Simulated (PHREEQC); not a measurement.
PHREEQC input (ion-association model, phreeqc.dat):

```
SOLUTION 1
  temp 24
  units mol/kgw
  pH 7 charge
  Cl 0.174
  Cu(2) 0.087
  S(6) 0.00013
  B 0.036
END
```

Output:

```
Initial solution 1.

-----------------------------Solution composition------------------------------

	Elements           Molality       Moles

	B                 3.600e-02   3.600e-02
	Cl                1.740e-01   1.740e-01
	Cu(2)             8.700e-02   8.700e-02
	S(6)              1.300e-04   1.300e-04

----------------------------Description of solution----------------------------

                                       pH  =   3.679      Charge balance
                                       pe  =   4.000
    Specific Conductance (µS/cm,  24°C)  = 14458
                        Density (g/cm³)  =   1.00869
                               Volume (L)  =   1.00520
                        Activity of water  =   0.995
                 Ionic strength (mol/kgw)  =   2.401e-01
                       Mass of water (kg)  =   1.000e+00
                 Total alkalinity (eq/kg)  =  -2.600e-04
                       Temperature (°C)  =  24.00
                  Electrical balance (eq)  =   1.160e-15
 Percent error, 100*(Cat-|An|)/(Cat+|An|)  =   0.00
                               Iterations  =  10
                                  Total H  = 1.111207e+02
                                  Total O  = 5.561474e+01

----------------------------Distribution of species----------------------------

                                               Log       Log       Log    mole V
   Species          Molality    Activity  Molality  Activity     Gamma  cm³/mol

   H+              2.647e-04   2.094e-04    -3.577    -3.679    -0.102      0.00
   OH-             6.435e-11   4.456e-11   -10.191   -10.351    -0.160     -3.46
   H2O             5.551e+01   9.951e-01     1.744    -0.002     0.000     18.06
B             3.600e-02
   H3BO3           3.600e-02   3.805e-02    -1.444    -1.420     0.024     39.15
   H2BO3-          1.388e-07   1.027e-07    -6.858    -6.989    -0.131     (0)
Cl            1.740e-01
   Cl-             1.633e-01   1.147e-01    -0.787    -0.940    -0.153     18.46
   CuCl+           9.918e-03   6.993e-03    -2.004    -2.155    -0.152      1.46
   CuCl2           4.031e-04   4.260e-04    -3.395    -3.371     0.024     29.84
   CuCl3-          2.416e-07   1.703e-07    -6.617    -6.769    -0.152     (0)
   CuCl4-2         3.417e-10   9.564e-11    -9.466   -10.019    -0.553     (0)
Cu(2)         8.700e-02
   Cu+2            7.660e-02   2.379e-02    -1.116    -1.624    -0.508    -25.70
   CuCl+           9.918e-03   6.993e-03    -2.004    -2.155    -0.152      1.46
   CuCl2           4.031e-04   4.260e-04    -3.395    -3.371     0.024     29.84
   CuSO4           7.198e-05   7.607e-05    -4.143    -4.119     0.024     12.96
   Cu2(OH)2+2      1.690e-06   5.067e-07    -5.772    -6.295    -0.523     (0)
   CuOH+           1.604e-06   1.131e-06    -5.795    -5.947    -0.152     (0)
   CuCl3-          2.416e-07   1.703e-07    -6.617    -6.769    -0.152     (0)
   Cu(OH)2         1.063e-08   1.123e-08    -7.974    -7.950     0.024     (0)
   CuCl4-2         3.417e-10   9.564e-11    -9.466   -10.019    -0.553     (0)
   Cu(OH)3-        4.348e-18   3.217e-18   -17.362   -17.493    -0.131     (0)
   Cu(OH)4-2       1.018e-26   3.051e-27   -25.992   -26.515    -0.523     (0)
H(0)          5.931e-19
   H2              2.965e-19   3.134e-19   -18.528   -18.504     0.024     28.61
O(0)          0.000e+00
   O2              0.000e+00   0.000e+00   -55.724   -55.700     0.024     30.32
S(6)          1.300e-04
   CuSO4           7.198e-05   7.607e-05    -4.143    -4.119     0.024     12.96
   SO4-2           5.759e-05   1.577e-05    -4.240    -4.802    -0.563     16.10
   HSO4-           4.244e-07   3.140e-07    -6.372    -6.503    -0.131     40.62

------------------------------Saturation indices-------------------------------

  Phase               SI** log IAP   log K(297 K,   1 atm)

  H2(g)           -15.41    -18.50   -3.10  H2
  H2O(g)           -1.53     -0.00    1.53  H2O
  O2(g)           -52.82    -55.70   -2.89  O2

**For a gas, SI = log10(fugacity). Fugacity = pressure * phi / 1 atm.
  For ideal gases, phi = 1.
```

Precipitation was switched off in this run. Complexes and solids missing from the database can't appear. Rows of some solids may be left out of the saturation table. The pe isn't typed and stays at its default of 4, so the indices of metals, sulfur and redox gases mean little. The printed conductance leaves out ions that have no diffusion coefficient in the database.
